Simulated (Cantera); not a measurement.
A perfectly stirred reactor is fed with C2H6 : O2 : N2 = 0.015 : 0.0086 : 1 (molar parts), equivalence ratio 6.1, at 101000 Pa; it is held at 1075 K, and followed from long to short residence time.

Detailed kinetics in Cantera: GRI-Mech 3.0 (53 species, 325 reactions). GRI-Mech 3.0 stops at C3 and has no aromatics, soot or wall deposition, so with more carbon than oxygen in the feed, carbon stays in small species such as C2H2 where larger ones or solid carbon would form.

x: mole fraction; the columns are a selection and need not sum to one.

```
τ (s)      x C2H6      x O2     x HCO       x H    x H2O2
-------  --------  --------  --------  --------  --------
20       0.000258  0.000127  5.14e-10   1.81e-7         ?
6.0      0.000447  0.000243   1.59e-9   3.04e-7         ?
1.8      0.000820  0.000475   4.78e-9   4.86e-7         ?
0.55      0.00154  0.000940   1.31e-8   7.19e-7         ?
0.17      0.00286   0.00184   3.06e-8   9.74e-7         ?
0.050     0.00532   0.00361   5.30e-8   1.14e-6         ?
0.015      0.0145   0.00837  1.39e-11   1.49e-8         ?
0.0046     0.0146   0.00840    <1e-12   4.72e-9         ?
0.0014     0.0147   0.00840    <1e-12   2.21e-9         ?
0.00042    0.0147   0.00840    <1e-12  9.06e-10  4.16e-11
0.00013    0.0147   0.00840    <1e-12  2.62e-10    <1e-12
```

Question: What belongs in the gaps?

Answer: 
- 20, x H2O2: 6.32e-9
- 6.0, x H2O2: 1.80e-8
- 1.8, x H2O2: 5.84e-8
- 0.55, x H2O2: 2.43e-7
- 0.17, x H2O2: 1.34e-6
- 0.050, x H2O2: 9.24e-6
- 0.015, x H2O2: 1.60e-6
- 0.0046, x H2O2: 1.27e-7
- 0.0014, x H2O2: 4.38e-9
